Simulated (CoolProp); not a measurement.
A single-stage vapour-compression cycle with the fluid: evaporating at 229.15 K (dew point), condensing at 286.15 K (bubble point), superheat 5 K, subcooling 5 K, compressor efficiency 0.8, no pressure losses. The same conditions are run with several fluids, on thermodynamics alone (safety and materials aside).

The numbers come from the reference Helmholtz-energy equation of state of each fluid (1-butene: Lemmon 2005; R152A: Outcalt 1996; n-butane: Bücker 2006; n-perfluorobutane: Gao 2022; sulfur dioxide: Gao 2016; R1234yf: Lemmon 2022) in CoolProp.

| fluid | cooling COP | pressure ratio | discharge temperature (K) | refrigerating effect (kJ/kg) | volumetric capacity (kJ/m³) |
|---|---|---|---|---|---|
| 1-butene | 2.71 | 11.6 | 320.6 | 322 | 165 |
| R152A | 2.67 | 10.8 | 340.3 | 266 | 352 |
| n-butane | 2.69 | 12.2 | 310.6 | 312 | 126 |
| n-perfluorobutane | 2.16 | 14.1 | 286.2 | 58.1 | 90.8 |
| sulfur dioxide | 2.54 | 15.2 | 449.8 | 350 | 197 |
| R1234yf | 2.53 | 9.42 | 302.5 | 127 | 390 |

The compression ends wet for: n-perfluorobutane.
